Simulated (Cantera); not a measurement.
Cantera with NASA thermochemical tables; ideal gases at 1 bar, condensed phases pure. Values are per mole of reaction as written; species without (g) are pure solids or liquids, kept so even where they would boil at 1 bar. VO: taken at fixed stoichiometry.

2 H2O(g) + V2O4 ⇌ 2 VO + 4 OH(g)

```tsv
T (K)	ΔH° (kJ)	ΔS° (J/K)	ΔG° (kJ)	log10 K	condensed phases
1773	1201.5	316.7	640.0	-18.85	V2O4(s), VO(s)
1823	1089.4	255.0	624.5	-17.89	V2O4(l), VO(s)
1873	1087.9	254.2	611.8	-17.06	V2O4(l), VO(s)
1923	1086.5	253.5	599.1	-16.27	V2O4(l), VO(s)
1973	[?]	[?]	[?]	[?]	V2O4(l), VO(s)
2023	[?]	[?]	[?]	[?]	V2O4(l), VO(s)
```

### Question
What belongs in the gaps?

### Answer

- 1973, ΔH° (kJ): 1085.1
- 1973, ΔS° (J/K): 252.7
- 1973, ΔG° (kJ): 586.4
- 1973, log10 K: -15.53
- 2023, ΔH° (kJ): 1083.8
- 2023, ΔS° (J/K): 252.1
- 2023, ΔG° (kJ): 573.8
- 2023, log10 K: -14.82
